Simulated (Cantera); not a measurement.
## Reactions in the system N-O-Sr

Cantera with NASA thermochemical tables; ideal gases at 1 bar, condensed phases pure. Values are per mole of reaction as written; species without (g) are pure solids or liquids, kept so even where they would boil at 1 bar.

N2(g) + 4 SrO ⇌ 2 NO2(g) + 4 Sr

| T (K) | ΔH° (kJ) | ΔS° (J/K) | ΔG° (kJ) | log10 K | condensed phases |
|---|---|---|---|---|---|
| 975 | 2420.7 | 256.6 | 2170.5 | -116.28 | SrO(s), Sr(s) |
| 1125 | 2450.4 | 285.0 | 2129.7 | -98.88 | SrO(s), Sr(l) |
| 1275 | 2449.3 | 284.1 | 2087.0 | -85.50 | SrO(s), Sr(l) |
| 1425 | 2447.7 | 283.0 | 2044.5 | -74.94 | SrO(s), Sr(l) |
| 1575 | 2445.7 | 281.6 | 2002.1 | -66.40 | SrO(s), Sr(l) |
| 1725 | 2443.2 | 280.1 | 1960.0 | -59.35 | SrO(s), Sr(l) |
| 1875 | 2440.2 | 278.4 | 1918.1 | -53.43 | SrO(s), Sr(l) |
